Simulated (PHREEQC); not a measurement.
Model water analysis in mg/kgw, 25 °C, pH 5.94, pe 10.2: Na 0.073; K 0.000806; Ca 0.142; Mg 0.00675; Cl 0.0928; S(6) as SO4 0.148; Alkalinity as HCO3 0.324; Li 0.000865; Pb 0.0141.

Valence states are taken as typed.

The numbers come from PHREEQC with the ion-association model, phreeqc.dat.

Give the saturation index SI = log(IAP/K) of Cerussite (PbCO3), Anglesite (PbSO4), Pb(OH)2 (Pb(OH)2), before anything precipitates. Which could form?

Cerussite -3.64; Anglesite -5.22; Pb(OH)2 -3.46. All of them are undersaturated. (pH 5.94.)
